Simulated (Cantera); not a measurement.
Charge: 1 mol SiC, 0.13 mol CO₂, 1 mol N₂, at 1148 K and 30.0 mbar.

Cantera equilibrium calculation (NASA polynomials, part measured and part estimated; ideal gas, pure solids and liquids). Candidate condensed phases: C, Si, SiC, SiO₂, Si₂N₂O, Si₃N₄; 34 gas species. N₂ is the only nitrogen source here; it is nearly inert below about 1500 K, so the nitride shown seldom forms there in practice. Mutual solubility and eutectic melting of coexisting phases are not modelled. The numbers say what is thermodynamically allowed, not how fast it happens.

Base state: N₂ 1.00 (mole fractions); condensed: C(graphite) + Si₂N₂O(s) + Si₃N₄(s).

**Question.** What changes in the equilibrium state with this change: temperature from 1148 K to 1598 K?

**Answer.** 
```tsv
species	before	after
N₂	1.00	0.904
CO	2.87e-7	0.0953
SiO	<1e-9	0.000274
C(graphite), mol	1.13	0.388
Si₂N₂O(s), mol	0.260	0.173
Si₃N₄(s), mol	0.160	0
SiC(s), mol	0	0.655
```
